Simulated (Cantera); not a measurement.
Ignition delay

Mixture: 7.23 % C₂H₄, 19.7 % O₂, 73.0 % N₂, equivalence ratio 1.1, at 9.87 atm, adiabatic and at constant volume. Ignition delay is the time to a rise of 400 K.

Detailed kinetics in Cantera: GRI-Mech 3.0 (53 species, 325 reactions). GRI-Mech 3.0 was tuned for natural gas; its chemistry of ethylene as a main component is partial and can be far from experiment.

```tsv
T0 (K)	delay (ms)
1300	0.0946
1375	0.0223
1450	0.00808
1525	0.00431
1600	0.00277
1675	0.00197
```

```yaml
apparent activation energy between 1525 and 1675 K: 110 kJ/mol
```
